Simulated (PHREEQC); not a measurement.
Model water analysis in mg/L, 25 °C, pH 7.87, pe 8.9:

```
constituent         mg/L
------------------  ----
Na                   190
K                   2.27
Ca                   104
Mg                   223
Cl                   144
S(6) as SO4          855
Alkalinity as HCO3   633
Sr                  9.11
N(5) as NO3         28.7
Ba                  2.75
B                   5.84
Pb                  14.7
```

Valence states are taken as typed.

Model: ion-association model, phreeqc.dat, run in PHREEQC.

```json
{
  "ionic_strength": "0.0405 mol/kgw",
  "specific_conductance": "2510 µS/cm",
  "charge_balance_error": "-0.9 %"
}
```

| species | molality | activity | log γ |
|---|---|---|---|
| HCO3- | 0.00932 | 0.00783 | -0.076 |
| Na+ | 0.00813 | 0.00680 | -0.078 |
| Mg+2 | 0.00649 | 0.00330 | -0.293 |
| SO4-2 | 0.00601 | 0.00294 | -0.310 |
| Cl- | 0.00407 | 0.00337 | -0.082 |
| MgSO4 | 0.00226 | 0.00228 | 0.004 |
| Ca+2 | 0.00194 | 0.000968 | -0.302 |
| H3BO3 | 0.000515 | 0.000520 | 0.004 |
| CaSO4 | 0.000502 | 0.000507 | 0.004 |
| NO3- | 0.000464 | 0.000381 | -0.086 |
| MgHCO3+ | 0.000365 | 0.000303 | -0.081 |
| CO2 | 0.000235 | 0.000238 | 0.004 |
| NaSO4- | 0.000119 | 0.000100 | -0.076 |
| CaHCO3+ | 0.000115 | 9.67e-5 | -0.074 |
| MgCO3 | 8.50e-5 | 8.58e-5 | 0.004 |
| Sr+2 | 7.63e-5 | 3.83e-5 | -0.300 |

Precipitation was switched off in this run. Saturation is exceeded, for instance for Barite, Cerussite; the values hold only as long as no solid forms. Complexes and solids missing from the database can't appear.
